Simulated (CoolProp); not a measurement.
A single-stage vapour-compression cycle with the fluid: evaporating at 283.15 K (dew point), condensing at 353.15 K (bubble point), superheat 8 K, subcooling 5 K, compressor efficiency 0.6, no pressure losses. The same conditions are run with several fluids, on thermodynamics alone (safety and materials aside).

Computed with CoolProp (reference Helmholtz-energy equation of state of each fluid (trans-2-butene: Lemmon 2005; R227EA: Lemmon 2016; R1234ze(E): Thol 2016; n-butane: Bücker 2006; R365MFC: Lemmon 2016; R245ca: Zhou 2016)).

| fluid | cooling COP | pressure ratio | discharge temperature (K) | refrigerating effect (kJ/kg) | volumetric capacity (kJ/m³) |
|---|---|---|---|---|---|
| trans-2-butene | 1.80 | 7.01 | 384.1 | 251 | 866 |
| R227EA | 1.18 | 6.65 | 358.4 | 44.8 | 965 |
| R1234ze(E) | 1.50 | 6.51 | 376.0 | 89.8 | 1420 |
| n-butane | 1.72 | 6.81 | 373.4 | 223 | 837 |
| R365MFC | 1.73 | 11.8 | 362.9 | [?] | 218 |
| R245ca | 1.77 | [?] | 374.0 | [?] | 391 |

### Question
What belongs in the gaps?

### Answer

- R365MFC, refrigerating effect (kJ/kg): 118
- R245ca, pressure ratio: 10.6
- R245ca, refrigerating effect (kJ/kg): 128
